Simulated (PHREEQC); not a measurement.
0.029 g of hydrous ferric oxide (600 m²/g; 0.2 weak and 0.005 strong sites per Fe, Dzombak-Morel constants, diffuse double layer) in 1 kg of water with 0.01 mol/kgw of an inert sodium salt and 1.9e-06 mol/kgw NaAsO2, 0.00016 mol/kgw NaF and 1.9e-07 mol/kgw ZnSO4, at 25 °C; the pH is set by adding NaOH or the inert anion's acid. The system is closed to oxygen. The system is closed to CO2. No solid was allowed to form.

All values are PHREEQC results (ion-association model, wateq4f.dat), not measurements.

```csv
pH,As sorbed (%),F sorbed (%),S sorbed (%),Zn sorbed (%),surface charge σ (C/m²),surface potential ψ (mV)
4,56.2,20.2,90.5,0.0,0.113,152
4.5,71.6,17.5,83.2,0.0,0.090,140
5,81.6,13.9,(withheld),0.3,(withheld),127
5.5,87.1,10.0,47.8,2.4,0.052,(withheld)
6,90.1,6.5,23.7,14.5,(withheld),96
6.5,91.5,3.6,7.7,(withheld),(withheld),78
7,92.2,1.7,1.6,89.2,0.016,57
7.5,92.3,(withheld),0.3,98.5,(withheld),32
8,92.0,0.2,0.0,99.8,0.001,6
8.5,90.9,0.1,0.0,100.0,-0.005,-21
9,87.5,0.0,0.0,100.0,-0.013,-48
9.5,78.1,0.0,0.0,100.0,-0.024,-75
10,58.1,0.0,0.0,100.0,-0.040,-99
```

Q: What belongs in the gaps?

A: 
- 5, S sorbed (%): 69.5
- 5, surface charge σ (C/m²): 0.070
- 5.5, surface potential ψ (mV): 112
- 6, surface charge σ (C/m²): 0.038
- 6.5, Zn sorbed (%): 53.5
- 6.5, surface charge σ (C/m²): 0.026
- 7.5, F sorbed (%): 0.7
- 7.5, surface charge σ (C/m²): 0.008
